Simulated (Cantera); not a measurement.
Feed: 1 mol SiO2, 3.9 mol C, 0.83 mol N2, 0.77 mol CH4, equilibrated at 13.3 mbar.

These are equilibrium values from Cantera (NASA tables, ideal gas, pure condensed phases), not measurements of a reactor. Candidate condensed phases: C, C6H6, C7H8, C8H18, H2O, Si, SiC, SiO2, Si2N2O, Si3N4; 151 gas species. The tables' values for SiN are old estimates; treat these amounts as uncertain. Gases not in the tables: Si2H6 and higher silanes. Kinetics and transport are ignored.

At 1927 °C, list the 4 most abundant gas species with their mole fractions, and the condensed phases.

CO 0.443, H2 0.327, N2 0.183, H 0.0279. Condensed: C(graphite) + SiC(s).
